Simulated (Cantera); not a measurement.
Cantera run:

```python
import numpy as np
import cantera as ct

gas_names = """
    Br Br2 H HBr H2 Si SiBr SiBr2 SiBr3 SiBr4 SiH SiHBr3 SiH2 SiH2Br2 SiH3 SiH3Br SiH4 Si2 Si3
""".split()
cond_names = """
    Br2(cr) Br2(L) Si(cr) Si(L)
""".split()


# ... load() reads the species with a 1 bar reference pressure and builds the phases ...
atoms = {
    'Si': {'Si': 1},
    'HBr': {'H': 1, 'Br': 1},
}
top_T = {}  # K; cautious upper limits of use, not melting points


# ... equilibrate(T, P, feed) seeds the gas with the atoms and calls Mixture.equilibrate('TP', solver="vcs", rtol=1e-11, max_steps=5000) ...
results = []
T = 1473  # K
P = 4700  # Pa
for m in [3.4, 4.8, 6.8, 9.6, 13, 19, 27]:
    feed = {'Si': 1, 'HBr': m}  # mol
    mix = equilibrate(T, P, feed)
    results.append((T, P, feed, dict(zip(mix.species_names, mix.species_moles))))
    x = sorted(zip(gas.X, gas.species_names), reverse=True)
    print(f"T = {T:g} K  P = {P:g} Pa  n(HBr) = {m:g} mol  gas = {mix.phase_moles(0):.4g} mol")
    print("   x: " + "  ".join(f"{s} {v:.3e}" for v, s in x if v > 0.0001))
    print("   condensed (mol): " + ("  ".join(f"{mix.phase(i).name} {mix.phase_moles(i):.4g}"
          for i in range(1, mix.n_phases) if mix.phase_moles(i) > 1e-12) or "none"))
```

Result:

```
T = 1473 K  P = 4700 Pa  n(HBr) = 3.4 mol  gas = 3.263 mol
   x: H2 3.502e-01  HBr 3.395e-01  SiBr2 2.526e-01  SiBr4 3.207e-02  SiBr3 1.976e-02  Br 3.733e-03  SiHBr3 1.938e-03
   condensed (mol): none
T = 1473 K  P = 4700 Pa  n(HBr) = 4.8 mol  gas = 4.538 mol
   x: HBr 4.913e-01  H2 2.823e-01  SiBr2 1.502e-01  SiBr4 4.952e-02  SiBr3 1.893e-02  Br 6.016e-03  SiHBr3 1.667e-03
   condensed (mol): none
T = 1473 K  P = 4700 Pa  n(HBr) = 6.8 mol  gas = 6.418 mol
   x: HBr 6.130e-01  H2 2.226e-01  SiBr2 8.458e-02  SiBr4 5.507e-02  SiBr3 1.498e-02  Br 8.455e-03  SiHBr3 1.172e-03
   condensed (mol): none
T = 1473 K  P = 4700 Pa  n(HBr) = 9.6 mol  gas = 9.122 mol
   x: HBr 7.068e-01  H2 1.724e-01  SiBr4 5.179e-02  SiBr2 4.634e-02  Br 1.108e-02  SiBr3 1.075e-02  SiHBr3 7.401e-04
   condensed (mol): none
T = 1473 K  P = 4700 Pa  n(HBr) = 13 mol  gas = 12.47 mol
   x: HBr 7.699e-01  H2 1.361e-01  SiBr4 4.518e-02  SiBr2 2.690e-02  Br 1.358e-02  SiBr3 7.651e-03  SiHBr3 4.680e-04  Br2 1.299e-04
   condensed (mol): none
T = 1473 K  P = 4700 Pa  n(HBr) = 19 mol  gas = 18.45 mol
   x: HBr 8.278e-01  H2 1.008e-01  SiBr4 3.556e-02  Br 1.696e-02  SiBr2 1.357e-02  SiBr3 4.820e-03  SiHBr3 2.538e-04  Br2 2.026e-04
   condensed (mol): none
T = 1473 K  P = 4700 Pa  n(HBr) = 27 mol  gas = 26.5 mol
   x: HBr 8.647e-01  H2 7.694e-02  SiBr4 2.724e-02  Br 2.029e-02  SiBr2 7.266e-03  SiBr3 3.087e-03  Br2 2.898e-04  SiHBr3 1.420e-04
   condensed (mol): none
```

Cantera equilibrium calculation (NASA polynomials, part measured and part estimated; ideal gas, pure solids and liquids). The tables' values for SiBr3, SiBr are old estimates; treat these amounts as uncertain.
